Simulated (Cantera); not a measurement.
A perfectly stirred reactor is fed with C2H4 : O2 : N2 = 0.025 : 0.035 : 1 (molar parts), at 1.00 bar; it is held at 1423 K, and followed from long to short residence time.

Computed with Cantera and GRI-Mech 3.0 (53 species, 325 reactions). GRI-Mech 3.0 was tuned for natural gas; its chemistry of ethylene as a main component is partial and can be far from experiment. The temperature is held fixed by assumption; the heat of reaction is taken as removed at once.

Q: What does this change do: temperature 1423 to 1600 K?

A: 
```json
[
 {"quantity": "x(C2H4) at τ = 0.330 s", "before": "0.000358", "after": "9.41e-5"},
 {"quantity": "x(O2) at τ = 0.330 s", "before": "0.000716", "after": "0.000306"},
 {"quantity": "x(C2H6) at τ = 0.330 s", "before": "1.34e-5", "after": "3.68e-6"},
 {"quantity": "x(CH2O) at τ = 0.330 s", "before": "2.89e-6", "after": "1.44e-6"},
 {"quantity": "x(HO2) at τ = 0.330 s", "before": "1.53e-7", "after": "4.04e-8"},
 {"quantity": "x(C2H4) at τ = 28.0 ms", "before": "0.000960", "after": "0.000274"},
 {"quantity": "x(O2) at τ = 28.0 ms", "before": "0.00205", "after": "0.000939"},
 {"quantity": "x(C2H6) at τ = 28.0 ms", "before": "3.13e-5", "after": "8.04e-6"},
 {"quantity": "x(CH2O) at τ = 28.0 ms", "before": "1.23e-5", "after": "5.52e-6"},
 {"quantity": "x(HO2) at τ = 28.0 ms", "before": "7.37e-7", "after": "2.07e-7"}
]
```

Q: What does this change do: temperature 1423 to 998 K?

A: 
```
quantity                  before     after
----------------------  --------  --------
x(C2H4) at τ = 0.330 s  0.000358   0.00675
x(O2) at τ = 0.330 s    0.000716   0.00380
x(C2H6) at τ = 0.330 s   1.34e-5  0.000178
x(CH2O) at τ = 0.330 s   2.89e-6  0.000334
x(HO2) at τ = 0.330 s    1.53e-7   1.36e-5
x(C2H4) at τ = 28.0 ms  0.000960    0.0113
x(O2) at τ = 28.0 ms     0.00205    0.0114
x(C2H6) at τ = 28.0 ms   3.13e-5   7.67e-5
x(CH2O) at τ = 28.0 ms   1.23e-5  0.000625
x(HO2) at τ = 28.0 ms    7.37e-7   6.66e-5
```
